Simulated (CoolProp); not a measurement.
Vapour-liquid equilibrium of R125 (1) + CF3OCH3 (HFE-143m) (2) at 254.9 K; x and y are mole fractions of (1).

Values from CoolProp's multi-fluid Helmholtz-energy mixture model, Lemmon 2005 and Akasaka 2012; pair parameters Bell 2016.

```csv
x,bubble pressure (MPa),y at the bubble point,dew pressure at overall composition x (MPa),liquid density (mol/L)
0.05,0.1372,0.115,0.1314,12.19
0.15,0.1582,0.308,0.1406,12.15
0.25,0.1802,0.460,0.1512,12.11
0.35,0.2029,0.582,0.1637,12.06
0.45,0.2262,0.681,0.1785,12.01
0.55,0.2499,0.762,0.1964,11.95
0.65,0.2740,0.830,0.2184,11.89
0.75,0.2982,0.887,0.2461,11.83
0.85,0.3227,0.937,0.2820,11.77
0.95,0.3475,0.980,0.3298,11.70
```

No azeotrope shows between x = 0.05 and 0.95.

Pair parameters are fitted to limited data, so mixtures are less certain than the pure fluids.
